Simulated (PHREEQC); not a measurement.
1.8 mol of Pyrite (FeS2) reacts with 1 kg of water holding 0.19 mmol/kgw HCl at 25 °C by the database's rate law, with log area -0.1 (m² per mol), exponents 0.67, 0.5 (O2) and -0.11 (H+). O2 is buffered at 0.21 atm. The system is closed to CO2. Solids allowed: Fe(OH)3(a). Others were left out.

Computed with PHREEQC (ion-association model, phreeqc.dat).

```tsv
time (s)	pH	dissolved Fe (mol/kgw)	dissolved S (mol/kgw)
312500	3.37	0.000115	0.000229
625000	3.22	0.000223	0.000445
937500	3.13	0.000328	0.000655
1250000	3.07	0.000431	0.000861
1560000	3.02	0.000532	0.00106
1880000	2.98	0.000632	0.00126
2190000	2.94	0.000731	0.00146
2500000	2.91	0.000829	0.00166
2810000	2.88	0.000927	0.00185
3120000	2.86	0.00102	0.00205
3440000	2.83	0.00112	0.00224
3750000	2.81	0.00122	0.00243
4060000	2.79	0.00131	0.00262
4380000	2.77	0.00141	0.00281
4690000	2.76	0.00150	0.00300
5000000	2.74	0.00159	0.00319
```

Complexes and solids missing from the database can't appear.
